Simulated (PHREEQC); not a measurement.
Part of a PHREEQC output (ion-association model, phreeqc.dat) (species under 1e-09 mol/kgw left out):

```
Initial solution 1.

-----------------------------Solution composition------------------------------

	Elements           Molality       Moles

	Cd                2.300e-03   2.300e-03
	Cl                2.822e-02   2.822e-02
	K                 2.200e-02   2.200e-02

----------------------------Description of solution----------------------------

                                       pH  =   2.855      Charge balance
                                       pe  =   4.000
    Specific Conductance (µS/cm,  92°C)  = 11005
                        Density (g/cm³)  =   0.96536
                               Volume (L)  =   1.03808
                        Activity of water  =   0.999
                 Ionic strength (mol/kgw)  =   2.755e-02
                       Mass of water (kg)  =   1.000e+00
                 Total alkalinity (eq/kg)  =  -1.620e-03
                       Temperature (°C)  =  92.00
                  Electrical balance (eq)  =   4.705e-15
 Percent error, 100*(Cat-|An|)/(Cat+|An|)  =   0.00
                               Iterations  =   6
                                  Total H  = 1.110141e+02
                                  Total O  = 5.550622e+01

----------------------------Distribution of species----------------------------

                                               Log       Log       Log    mole V
   Species          Molality    Activity  Molality  Activity     Gamma  cm³/mol

   H+              1.620e-03   1.396e-03    -2.790    -2.855    -0.065      0.00
   H2O             5.551e+01   9.991e-01     1.744    -0.000     0.000     18.69
Cd            2.300e-03
   CdCl+           1.295e-03   1.080e-03    -2.888    -2.967    -0.079     15.25
   Cd+2            8.791e-04   4.252e-04    -3.056    -3.371    -0.315    -18.38
   CdCl2           1.212e-04   1.220e-04    -3.916    -3.914     0.003     23.14
   CdCl3-          4.660e-06   3.886e-06    -5.332    -5.410    -0.079     45.15
   CdOH+           1.754e-09   1.463e-09    -8.756    -8.835    -0.079     (0)
   CdOHCl          1.018e-09   1.025e-09    -8.992    -8.989     0.003     (0)
Cl            2.822e-02
   Cl-             2.667e-02   2.216e-02    -1.574    -1.655    -0.081     16.95
   CdCl+           1.295e-03   1.080e-03    -2.888    -2.967    -0.079     15.25
   CdCl2           1.212e-04   1.220e-04    -3.916    -3.914     0.003     23.14
   CdCl3-          4.660e-06   3.886e-06    -5.332    -5.410    -0.079     45.15
   CdOHCl          1.018e-09   1.025e-09    -8.992    -8.989     0.003     (0)
K             2.200e-02
   K+              2.200e-02   1.825e-02    -1.658    -1.739    -0.081     10.20

------------------------------Saturation indices-------------------------------

  Phase               SI** log IAP   log K(365 K,   1 atm)

  Cd(OH)2         -11.31      2.34   13.65  Cd(OH)2
  H2(g)           -13.98    -17.10   -3.11  H2
  H2O(g)           -0.13     -0.00    0.13  H2O
  O2(g)           -37.42    -40.53   -3.11  O2
  Sylvite          -4.57     -3.39    1.17  KCl

**For a gas, SI = log10(fugacity). Fugacity = pressure * phi / 1 atm.
  For ideal gases, phi = 1.
```

Problem. What share of the Cl does its main species hold, and what mean charge does dissolved Cl carry?

Solution. Cl- holds 95 % of the Cl; over all its species the charge per Cl is -0.90.

Precipitation was switched off in this run. Species that the database lacks are ignored. At this temperature some constants are extrapolated from 25 °C, and those without enthalpy data are left unchanged. Rows of some solids may be left out of the saturation table. The pe isn't typed and stays at its default of 4, so the indices of metals, sulfur and redox gases mean little. The printed conductance leaves out ions that have no diffusion coefficient in the database. Solids whose constants lack an enthalpy keep their 25 °C log K in the table.
